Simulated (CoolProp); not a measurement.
A single-stage vapour-compression cycle with the fluid: evaporating at 294.15 K (dew point), condensing at 363.15 K (bubble point), superheat 5 K, subcooling 2 K, compressor efficiency 0.65, no pressure losses. The same conditions are run with several fluids, on thermodynamics alone (safety and materials aside).

Model: reference Helmholtz-energy equation of state of each fluid (R227EA: Lemmon 2016; isohexane: Lemmon 2006; R11: Jacobsen 1992; n-perfluoropentane: Gao 2022; R1234ze(E): Thol 2016; cyclohexane: Zhou 2014), in CoolProp.

| fluid | cooling COP | pressure ratio | discharge temperature (K) | refrigerating effect (kJ/kg) | volumetric capacity (kJ/m³) |
|---|---|---|---|---|---|
| R227EA | 0.963 | 5.72 | 364.8 | 29.6 | 920 |
| isohexane | 1.93 | 10.0 | 363.1 | 198 | 167 |
| R11 | 2.17 | 7.19 | 401.1 | 124 | 650 |
| n-perfluoropentane | 0.985 | 8.25 | 363.1 | 22.7 | 203 |
| R1234ze(E) | 1.46 | 5.61 | 378.0 | 71.9 | 1630 |
| cyclohexane | 2.18 | 12.3 | 384.1 | 267 | 98.7 |

The compression ends wet for: isohexane; n-perfluoropentane.
